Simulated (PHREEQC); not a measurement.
PHREEQC input (ion-association model, wateq4f.dat):

```
SOLUTION_MASTER_SPECIES
  An  An-  0  An  62.0  # stands for a non-complexing anion
SOLUTION_SPECIES
  An- = An-
    -log_k 0
    -gamma 3.0 0
PHASES
  Fix_H+
    H+ = H+
    -log_k 0
SOLUTION 1
  temp 25
  units mmol/kgw
  pH 7 charge
  S(6) 4.02
  Cu(2) 4
  Zn 0.02
  Na 100
  An 100
END
SELECTED_OUTPUT 1
  -reset false
  -pH true
  -pe true
  -ionic_strength true
  -water true
  -totals Cu Na S Zn Cu(1) Cu(2) S(-2) S(6)
  -molalities Hfo_wOH Hfo_wOH2+ Hfo_wO- Hfo_sOH Hfo_sOH2+ Hfo_sO- Hfo_sOZn+ Hfo_wOZn+ Hfo_sOCu+ Hfo_wOCu+
    Hfo_wSO4- Hfo_wOHSO4-2
  -saturation_indices Tenorite Brochantite Antlerite Zincite(c) Zn4(OH)6SO4 Mirabilite Chalcanthite Goslarite
USER_PUNCH 1
  -headings sigma psi
  10 PUNCH EDL("sigma", "Hfo"), EDL("psi", "Hfo")
PRINT
  -reset false
USE solution 1
SURFACE 1
  Hfo_wOH 0.00217978 600 0.97
  Hfo_sOH 5.44944e-05
EQUILIBRIUM_PHASES 1
  Fix_H+ -3 HAn 10
    -force_equality true
  O2(g) -0.68 10
END
# ... the last block is repeated for the other 16 points of pH, with NaOH or the acid as the point needs
```

Selected output (columns that matter, 10 of 17 rows; pH added in front):

```
pH	mu	Cu	Na	S	Zn	si_Tenorite	si_Brochantite	si_Antlerite	si_Zincite(c)	si_Zn4(OH)6SO4	si_Mirabilite	si_Chalcanthite	si_Goslarite	sigma
3	0.11471	0.0039966	0.099998	0.0031307	1.9999e-05	-4.4614	-11.784	-7.8906	-10.287	-34.064	-4.2021	-3.2826	-6.2709	0.075146
4	0.11342	0.0039175	0.099998	0.0031384	1.9996e-05	-2.4698	-5.8006	-3.8993	-8.2865	-28.047	-4.1848	-3.2744	-6.2542	0.074055
5	0.11085	0.0029986	0.099999	0.0032633	1.9979e-05	-0.5857	-0.2352	-0.2179	-6.2865	-22.018	-4.1542	-3.3611	-6.2249	0.088121
5.5	0.11071	0.0024926	0.10116	0.0034177	1.9964e-05	0.3288	2.4473	1.55	-5.2887	-19.003	-4.1199	-3.4222	-6.2028	0.11083
6.5	0.11056	0.0022261	0.10264	0.0035813	1.993e-05	2.0952	7.5418	4.8782	-3.2925	-12.989	-4.0787	-3.6268	-6.1776	0.15176
7.5	0.10977	0.0022257	0.10506	0.0036104	1.9417e-05	3.1507	9.7785	6.0594	-1.3123	-7.0534	-4.0435	-4.5566	-6.1827	0.15302
8.5	0.1098	0.0024572	0.10683	0.0037699	1.0885e-05	3.4554	9.0167	4.9928	0.2422	-2.816	-4.0101	-6.2327	-6.609	0.10818
9	0.11035	0.0026557	0.10744	0.0039429	7.0395e-06	3.4957	8.1966	4.1324	0.4887	-2.8116	-3.9872	-7.1738	-7.344	0.073485
10	0.11084	0.0028693	0.10807	0.0040184	6.9496e-06	3.5301	6.3411	2.2426	0.5911	-4.3948	-3.9752	-9.1322	-9.2344	0.015414
11	0.11219	0.0030027	0.10957	0.0040198	9.0942e-06	3.5467	4.4055	0.2904	0.5755	-6.4596	-3.9666	-11.118	-11.252	-0.029451
```

Along this series the solution becomes supersaturated in solids that the run did not let form, among them Tenorite, Brochantite, Antlerite, Zincite(c). The database's constant for dissolved Cu(OH)2 is higher than later reviews accept. The oxide is taken as insoluble; below pH 4 it would dissolve.
